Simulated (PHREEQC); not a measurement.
Make-up at 65 °C: 1.8 mmol/kgw CuSO4, 0.012 mmol/kgw H2SO4 and 42 mmol/kgw FeCl3. Closed to the air; pH follows from the charge balance.

Computed with PHREEQC (ion-association model, wateq4f.dat).

### Question
Give the saturation index SI = log(IAP/K) of Goethite (FeOOH), Chalcanthite (CuSO4:5H2O), Hematite (Fe2O3), before anything precipitates. Which could form?

### Answer
Goethite +4.58; Chalcanthite -5.19; Hematite +11.34. Supersaturated: Goethite, Hematite. (pH 1.84.)

Constants without temperature data keep their 25 °C values here.

A positive SI says that a solid can form, not how fast.
